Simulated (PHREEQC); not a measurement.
Synthetic water in mg/kgw, 25 °C, pH 6.16, pe 12.3: Na 0.65; K 0.258; Ca 5.95; Mg 0.803; Cl 1.45; S(6) as SO4 2.7; Alkalinity as HCO3 18.7; Ba 0.135; Li 0.0684; Si as SiO2 0.0954.

Na is adjusted to close the charge balance.
Valence states are taken as typed.

Model: ion-association model, phreeqc.dat, run in PHREEQC.

```
quantity               before    after
--------------------  -------  -------
CaSO4 (mol/kgw)       5.73e-7  2.04e-6
CaHCO3+ (mol/kgw)     5.15e-7  1.96e-6
MgSO4 (mol/kgw)       1.68e-7  6.01e-7
MgHCO3+ (mol/kgw)     1.05e-7  4.00e-7
SI of Barite (BaSO4)    -0.83    -0.28
SI of Quartz (SiO2)     -1.82    -1.52
```

Q: What was changed between the two runs?
A) pH from 6.16 to 6.66 at the same alkalinity
B) temperature from 25 to 55 °C at the same typed pH
C) all concentrations times 2 at the same typed pH
D) S(6) from 2.7 to 5.4 mg/kgw
E) S(6) from 2.7 to 8.1 mg/kgw

A: C, all concentrations times 2 at the same typed pH

No solid was allowed to form.
